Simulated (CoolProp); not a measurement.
A single-stage vapour-compression cycle with the fluid: evaporating at 237.15 K (dew point), condensing at 303.15 K (bubble point), superheat 2 K, subcooling 8 K, compressor efficiency 0.8, no pressure losses. The same conditions are run with several fluids, on thermodynamics alone (safety and materials aside).

The numbers come from the reference Helmholtz-energy equation of state of each fluid (R404A: Lemmon 2003; R410A: Lemmon 2003; isobutane: Bücker 2006; R1234ze(E): Thol 2016; cis-2-butene: Lemmon 2005; R236FA: Pan 2012) in CoolProp. Blends and air are pseudo-pure fits.

**Question.** Rank R404A, R410A, isobutane, R1234ze(E), cis-2-butene, R236FA by cooling COP, highest first.

**Answer.** cis-2-butene (2.40), isobutane (2.29), R1234ze(E) (2.22), R236FA (2.19), R410A (2.16), R404A (2.06)

```
fluid         pressure ratio  discharge temperature (K)  refrigerating effect (kJ/kg)  volumetric capacity (kJ/m³)
------------  --------------  -------------------------  ----------------------------  ---------------------------
R404A                   9.12                      325.0                           116                          949
R410A                   9.04                      355.5                           174                         1420
isobutane               11.5                      318.0                           258                          269
R1234ze(E)              12.8                      318.6                           131                          348
cis-2-butene            15.2                      341.2                           330                          155
R236FA                  17.3                      309.5                           108                          156
```
